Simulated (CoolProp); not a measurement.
A single-stage vapour-compression cycle with the fluid: evaporating at 291.15 K (dew point), condensing at 353.15 K (bubble point), superheat 10 K, subcooling 0 K, compressor efficiency 0.9, no pressure losses. The same conditions are run with several fluids, on thermodynamics alone (safety and materials aside).

The numbers come from the reference Helmholtz-energy equation of state of each fluid (tetrahydrofuran: Fiedler 2023; neopentane: Lemmon 2006; the fluoroketone C6F12O (FK-5-1-12): McLinden 2015; isopentane: Lemmon 2006; R1224YDZ: Akasaka 2023; n-perfluoropentane: Gao 2022) in CoolProp.

### Question
Rank tetrahydrofuran, neopentane, the fluoroketone C6F12O (FK-5-1-12), isopentane, R1224YDZ, n-perfluoropentane by cooling COP, highest first.

### Answer
tetrahydrofuran (3.56), isopentane (3.06), R1224YDZ (2.98), neopentane (2.81), the fluoroketone C6F12O (FK-5-1-12) (2.06), n-perfluoropentane (2.00)

```
fluid                                pressure ratio  discharge temperature (K)  refrigerating effect (kJ/kg)  volumetric capacity (kJ/m³)
-----------------------------------  --------------  -------------------------  ----------------------------  ---------------------------
tetrahydrofuran                                9.93                      382.7                           348                          159
neopentane                                     5.41                      353.1                           173                          714
the fluoroketone C6F12O (FK-5-1-12)            8.89                      353.1                          35.7                          138
isopentane                                     6.43                      353.1                           218                          461
R1224YDZ                                       6.43                      355.3                           101                          717
n-perfluoropentane                             7.25                      353.2                          33.9                          266
```

The compression ends wet for: neopentane; the fluoroketone C6F12O (FK-5-1-12); isopentane; n-perfluoropentane.
